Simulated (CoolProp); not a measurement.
The fluid at 298.15 K and 0.0512 MPa is throttled through a valve to 0.0289 MPa with no heat exchange. The same conditions are run with several fluids, on thermodynamics alone (safety and materials aside).

Values from CoolProp's reference Helmholtz-energy equation of state of each fluid (isopentane: Lemmon 2006; R11: Jacobsen 1992; R152A: Outcalt 1996; R114: Platzer 1990; carbonyl sulfide: Lemmon 2006). The equations of Platzer and Polt are older, rougher fits.

```csv
fluid,temperature change (K),final density (kg/m³)
isopentane,___,___
R11,___,___
R152A,___,___
R114,-0.4,___
carbonyl sulfide,-0.4,___
```

Complete the blanks.


- isopentane, temperature change (K): -0.7
- isopentane, final density (kg/m³): 0.854
- R11, temperature change (K): -0.9
- R11, final density (kg/m³): 1.62
- R152A, temperature change (K): -0.6
- R152A, final density (kg/m³): 0.776
- R114, final density (kg/m³): 2.01
- carbonyl sulfide, final density (kg/m³): 0.704
